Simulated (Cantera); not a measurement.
Source: NASA polynomial tables (part measured, part estimated), evaluated in Cantera. Values are per mole of reaction as written; species without (g) are pure solids or liquids, kept so even where they would boil at 1 bar.

3 S₂(g) + 12 K(g) + 8 O₃(g) → 6 K₂SO₄

```
T (K)  ΔH° (kJ)  ΔS° (J/K)  ΔG° (kJ)  log10 K
-----  --------  ---------  --------  -------
1948        ___        ___       ___      ___
2048   -10361.0    -2663.2   -4906.8   125.14
2148   -10334.2    -2650.4   -4641.1   112.86
2248   -10309.4    -2639.1   -4376.6   101.69
2348        ___        ___       ___      ___
2448        ___        ___       ___      ___
2548   -10247.6    -2613.2   -3589.0    73.57
```

Question: Some entries are withheld; supply them.

Answer: 
- 1948, ΔH° (kJ): -10389.9
- 1948, ΔS° (J/K): -2677.7
- 1948, ΔG° (kJ): -5173.8
- 1948, log10 K: 138.73
- 2348, ΔH° (kJ): -10286.7
- 2348, ΔS° (J/K): -2629.2
- 2348, ΔG° (kJ): -4113.2
- 2348, log10 K: 91.50
- 2448, ΔH° (kJ): -10266.1
- 2448, ΔS° (J/K): -2620.7
- 2448, ΔG° (kJ): -3850.7
- 2448, log10 K: 82.16
